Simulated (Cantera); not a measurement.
What does this Cantera script print?

```python
import numpy as np
import cantera as ct

gas = ct.Solution("gri30.yaml")
gas.TPX = 1750, 1000000, {'C2H4': 1, 'O2': 3.7, 'N2': 44.4}
reactor = ct.IdealGasConstPressureReactor(gas, energy="on", clone=False)
net = ct.ReactorNet([reactor])
net.rtol, net.atol = 1e-08, 1e-16
show = ['C2H4', 'O2', 'NO2', 'C2H', 'NO']
times = np.geomspace(5e-06, 0.5, 10)

steps = ct.SolutionArray(gas, extra=["t"])
rows = []
print(f"{'t/s':>10s}{'T/K':>9s}{'P/Pa':>11s}" + "".join(f"{s:>11s}" for s in show))
for t in times:
    while net.time < t:
        t_next = net.step()
        steps.append(gas.state, t=t_next)
    rows.append([np.interp(t, steps.t, y) for y in (steps.T, steps.P, *steps(*show).X.T)])
    print(f"{t:10.3e}{rows[-1][0]:9.1f}{rows[-1][1]:11.4g}" + "".join(f"{x:11.3e}" for x in rows[-1][2:]))
rate = np.gradient(steps.T, steps.t)
print("integrator steps:", len(steps.t))
if steps.T.max() > steps.T[0] + 200:
    print(f"time of steepest temperature rise: {steps.t[rate.argmax()]:.4e} s")
gas.TPX = 1750, 1000000, {'C2H4': 1, 'O2': 3.7, 'N2': 44.4}
gas.equilibrate("HP")
print(f"equilibrium (HP): T = {gas.T:.1f} K  " + "  ".join(f"{s} {gas[s].X[0]:.3e}" for s in show))
```

Output:

```
       t/s      T/K       P/Pa       C2H4         O2        NO2        C2H         NO
 5.000e-06   2096.0      1e+06  2.740e-08  2.888e-02  2.383e-08  1.524e-09  1.626e-05
 1.797e-05   2302.2      1e+06  3.838e-24  1.930e-02  1.241e-07  1.074e-21  9.002e-05
 6.458e-05   2401.9      1e+06  5.107e-26  1.604e-02  2.125e-07  6.341e-23  1.837e-04
 2.321e-04   2430.2      1e+06 -1.953e-24  1.489e-02  2.690e-07  6.688e-21  3.276e-04
 8.341e-04   2430.6      1e+06  1.447e-27  1.465e-02  5.779e-07  4.324e-24  7.238e-04
 2.997e-03   2427.9      1e+06  8.988e-28  1.409e-02  1.487e-06  3.950e-24  1.893e-03
 1.077e-02   2423.0      1e+06  9.201e-28  1.304e-02  3.091e-06  3.742e-24  4.067e-03
 3.871e-02   2420.5      1e+06  9.362e-28  1.251e-02  3.866e-06  3.653e-24  5.179e-03
 1.391e-01   2420.4      1e+06  9.367e-28  1.250e-02  3.885e-06  3.651e-24  5.206e-03
 5.000e-01   2420.4      1e+06  9.367e-28  1.250e-02  3.885e-06  3.651e-24  5.206e-03
integrator steps: 1593
time of steepest temperature rise: 3.7402e-06 s
equilibrium (HP): T = 2420.4 K  C2H4 1.097e-27  O2 1.250e-02  NO2 3.885e-06  C2H 4.046e-24  NO 5.206e-03
```

Cantera simulation using GRI-Mech 3.0 (53 species, 325 reactions); the numbers are that mechanism's predictions, not measurements. GRI-Mech 3.0 was tuned for natural gas; its chemistry of ethylene as a main component is partial and can be far from experiment.
